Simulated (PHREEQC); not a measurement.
Make-up at 35 °C: 0.0012 mol/kgw KHCO3, 0.018 mol/kgw Na2HPO4 and 0.00012 mol/kgw NaCl. Closed to the air; pH follows from the charge balance.

All values are PHREEQC results (ion-association model, phreeqc.dat), not measurements.

Precipitation was switched off in this run.

### Question
Estimate the pH, density.

### Answer
pH 8.92; density 0.997 g/cm³.

### Question
In which forms is K present?

### Answer
K+ 99 %, KHPO4- 1.5 % of the K.
